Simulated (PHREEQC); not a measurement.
PHREEQC input (ion-association model, phreeqc.dat):

```
SOLUTION 1
  temp 67
  units mol/kgw
  pH 7 charge
  Cl 0.191
  N(-3) 0.11
  F 0.00033
  Na 0.00033
  K 0.081
END
```

Output (species under 1e-12 mol/kgw left out):

```
Initial solution 1.

-----------------------------Solution composition------------------------------

	Elements           Molality       Moles

	Cl                1.910e-01   1.910e-01
	F                 3.300e-04   3.300e-04
	K                 8.100e-02   8.100e-02
	N(-3)             1.100e-01   1.100e-01
	Na                3.300e-04   3.300e-04

----------------------------Description of solution----------------------------

                                       pH  =   4.787      Charge balance
                                       pe  =   4.000
    Specific Conductance (µS/cm,  67°C)  = 47255
                        Density (g/cm³)  =   0.98498
                               Volume (L)  =   1.02737
                        Activity of water  =   0.993
                 Ionic strength (mol/kgw)  =   1.913e-01
                       Mass of water (kg)  =   1.000e+00
                 Total alkalinity (eq/kg)  =   2.608e-17
                       Temperature (°C)  =  67.00
                  Electrical balance (eq)  =  -2.749e-16
 Percent error, 100*(Cat-|An|)/(Cat+|An|)  =  -0.00
                               Iterations  =   8
                                  Total H  = 1.114524e+02
                                  Total O  = 5.550622e+01

----------------------------Distribution of species----------------------------

                                               Log       Log       Log    mole V
   Species          Molality    Activity  Molality  Activity     Gamma  cm³/mol

   H+              2.076e-05   1.633e-05    -4.683    -4.787    -0.104      0.00
   OH-             1.225e-08   8.469e-09    -7.912    -8.072    -0.160     -3.36
   H2O             5.551e+01   9.935e-01     1.744    -0.003     0.000     18.39
Cl            1.910e-01
   Cl-             1.910e-01   1.337e-01    -0.719    -0.874    -0.155     18.41
F             3.300e-04
   F-              3.183e-04   2.201e-04    -3.497    -3.657    -0.160     -1.49
   HF              1.164e-05   1.216e-05    -4.934    -4.915     0.019     13.69
   NaF             2.925e-08   3.057e-08    -7.534    -7.515     0.019      8.26
   HF2-            1.610e-08   1.175e-08    -7.793    -7.930    -0.137     23.10
K             8.100e-02
   K+              8.100e-02   5.639e-02    -1.092    -1.249    -0.157     10.22
N(-3)         1.100e-01
   NH4+            1.100e-01   7.310e-02    -0.959    -1.136    -0.177     18.54
   NH3             3.241e-05   3.387e-05    -4.489    -4.470     0.019     24.69
Na            3.300e-04
   Na+             3.300e-04   2.413e-04    -3.482    -3.617    -0.136      0.35
   NaF             2.925e-08   3.057e-08    -7.534    -7.515     0.019      8.26

------------------------------Saturation indices-------------------------------

  Phase               SI** log IAP   log K(340 K,   1 atm)

  H2(g)           -17.75    -20.88   -3.14  H2
  H2O(g)           -0.57     -0.00    0.57  H2O
  Halite           -6.09     -4.49    1.60  NaCl
  NH3(g)           -5.52     -4.47    1.05  NH3
  O2(g)           -35.66    -38.74   -3.08  O2
  Sylvite          -3.21     -2.12    1.08  KCl

**For a gas, SI = log10(fugacity). Fugacity = pressure * phi / 1 atm.
  For ideal gases, phi = 1.
```

Precipitation was switched off in this run. Constants without temperature data keep their 25 °C values here. Rows of some solids may be left out of the saturation table. The pe isn't typed and stays at its default of 4, so the indices of metals, sulfur and redox gases mean little. Solids whose constants lack an enthalpy keep their 25 °C log K in the table.
